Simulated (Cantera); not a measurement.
A perfectly stirred reactor is fed with C2H4 : O2 : N2 = 1 : 1.88 : 7.05 (molar parts), equivalence ratio 1.6, at 2000000 Pa; it is adiabatic with a 600 K inlet, and is followed from long to short residence time, starting on the burning branch (τ in s: 0.021, 0.0097, 0.0045, 0.0021, 0.00098, 0.00046, 0.00021, 0.0001, 4.7e-05, 2.2e-05, 1e-05).

Detailed kinetics in Cantera: GRI-Mech 3.0 (53 species, 325 reactions). GRI-Mech 3.0 was tuned for natural gas; its chemistry of ethylene as a main component is partial and can be far from experiment. The pressure lies above the range GRI-Mech 3.0 was tuned for (to about 10 atm).

x: mole fraction; the columns are a selection and need not sum to one.

```json
[
 {"τ (s)": "0.021", "T (K)": "2359", "x C2H4": "1.74e-6", "x O2": "2.33e-5", "x H2": "0.0641", "x NO": "9.81e-5", "x H2O": "0.116", "x C2H6": "7.87e-10", "x NO2": "(withheld)"},
 {"τ (s)": "0.0097", "T (K)": "2358", "x C2H4": "3.56e-6", "x O2": "4.58e-5", "x H2": "0.0637", "x NO": "0.000128", "x H2O": "0.116", "x C2H6": "2.79e-9", "x NO2": "(withheld)"},
 {"τ (s)": "0.0045", "T (K)": "2358", "x C2H4": "7.17e-6", "x O2": "9.01e-5", "x H2": "0.0631", "x NO": "0.000165", "x H2O": "0.116", "x C2H6": "9.33e-9", "x NO2": "(withheld)"},
 {"τ (s)": "0.0021", "T (K)": "2357", "x C2H4": "1.43e-5", "x O2": "0.000175", "x H2": "0.0622", "x NO": "0.000202", "x H2O": "0.117", "x C2H6": "2.89e-8", "x NO2": "(withheld)"},
 {"τ (s)": "0.00098", "T (K)": "2355", "x C2H4": "2.79e-5", "x O2": "0.000338", "x H2": "0.0607", "x NO": "0.000233", "x H2O": "0.118", "x C2H6": "8.06e-8", "x NO2": "(withheld)"},
 {"τ (s)": "0.00046", "T (K)": "2352", "x C2H4": "5.32e-5", "x O2": "0.000633", "x H2": "0.0587", "x NO": "0.000253", "x H2O": "0.118", "x C2H6": "1.96e-7", "x NO2": "(withheld)"},
 {"τ (s)": "0.00021", "T (K)": "2345", "x C2H4": "0.000101", "x O2": "0.00117", "x H2": "0.0562", "x NO": "0.000260", "x H2O": "0.119", "x C2H6": "4.22e-7", "x NO2": "(withheld)"},
 {"τ (s)": "0.00010", "T (K)": "2334", "x C2H4": "0.000179", "x O2": "0.00203", "x H2": "0.0538", "x NO": "0.000252", "x H2O": "0.120", "x C2H6": "7.71e-7", "x NO2": "(withheld)"},
 {"τ (s)": "4.7e-5", "T (K)": "2314", "x C2H4": "0.000322", "x O2": "0.00349", "x H2": "0.0514", "x NO": "0.000229", "x H2O": "0.121", "x C2H6": "1.33e-6", "x NO2": "(withheld)"},
 {"τ (s)": "2.2e-5", "T (K)": "2281", "x C2H4": "0.000602", "x O2": "0.00606", "x H2": "0.0487", "x NO": "0.000184", "x H2O": "0.121", "x C2H6": "2.33e-6", "x NO2": "(withheld)"},
 {"τ (s)": "1.0e-5", "T (K)": "2216", "x C2H4": "0.00130", "x O2": "0.0114", "x H2": "0.0455", "x NO": "0.000111", "x H2O": "0.120", "x C2H6": "5.00e-6", "x NO2": "(withheld)"}
]
```

Complete the blanks.


- 0.021, x NO2: 1.30e-9
- 0.0097, x NO2: 1.84e-9
- 0.0045, x NO2: 2.61e-9
- 0.0021, x NO2: 3.70e-9
- 0.00098, x NO2: 5.22e-9
- 0.00046, x NO2: 7.41e-9
- 0.00021, x NO2: 1.08e-8
- 0.00010, x NO2: 1.54e-8
- 4.7e-5, x NO2: 2.17e-8
- 2.2e-5, x NO2: 2.92e-8
- 1.0e-5, x NO2: 3.53e-8
